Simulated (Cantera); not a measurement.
Cantera run:

```python
import numpy as np
import cantera as ct

gas_names = """
    SiF4 O2 SiF2
""".split()
cond_names = """
    Si2N2O(s) Si3N4(a)
""".split()


def load(file, names, dense=False):
    # The tables refer to 1 bar. Condensed volumes are neglected.
    table = {s.name: s for s in ct.Species.list_from_file(file)}
    out = []
    for n in names:
        d = dict(table[n].input_data)
        d["thermo"] = dict(d["thermo"], **{"reference-pressure": 1e5})
        if dense:
            d["equation-of-state"] = {"model": "constant-volume", "density": "1e6 g/cm^3"}
        out.append(ct.Species.from_dict(d))
    return out


species = {s.name: s for s in load("nasa_gas.yaml", gas_names) + load("nasa_condensed.yaml", cond_names)}
# Each term lists the table entries of one substance; the one whose range holds T is used.
reactions = {
    'SiF4(g) + 2 Si2N2O = O2(g) + 2 SiF2(g) + Si3N4':
        [(-1, ['SiF4']), (-2, ['Si2N2O(s)']), (1, ['O2']), (2, ['SiF2']), (1, ['Si3N4(a)'])],
}


def pick(names, T):
    return next(species[n] for n in names if species[n].thermo.min_temp <= T <= species[n].thermo.max_temp)


results = []
for label, terms in reactions.items():
    print(label)
    print("     T/K   dH/kJ  dS/(J/K)   dG/kJ   log10 K")
    for T in [300, 473, 673, 873, 1073, 1273, 1473, 1673, 1873, 2073]:
        used = [(nu, pick(names, T)) for nu, names in terms]
        dH = sum(nu * s.thermo.h(T) for nu, s in used) / 1e6
        dS = sum(nu * s.thermo.s(T) for nu, s in used) / 1e3
        dG = dH - T * dS / 1e3
        logK = -dG * 1e6 / (ct.gas_constant * T * np.log(10))
        results.append((label, T, dH, dS, dG, logK, [s.name for _, s in used]))
        print(f"{T:8g} {dH:8.1f} {dS:8.1f} {dG:8.1f} {logK:8.2f}")
```

It prints:

```
SiF4(g) + 2 Si2N2O = O2(g) + 2 SiF2(g) + Si3N4
     T/K   dH/kJ  dS/(J/K)   dG/kJ   log10 K
     300   1589.4    456.5   1452.5  -252.90
     473   1586.7    450.1   1373.9  -151.72
     673   1578.5    435.6   1285.3   -99.76
     873   1570.6    425.4   1199.3   -71.76
    1073   1563.9    418.4   1115.0   -54.28
    1273   1557.5    412.9   1031.8   -42.34
    1473   1551.4    408.5    949.7   -33.68
    1673   1545.2    404.6    868.4   -27.11
    1873   1538.6    400.8    787.9   -21.97
    2073   1531.4    397.2    708.1   -17.84
```

Standard-state values (1 bar) from the NASA 1993 polynomials, evaluated with Cantera. The tables' values for SiF2 are old estimates. Condensed species are held in their standard states even where they would react or evaporate.
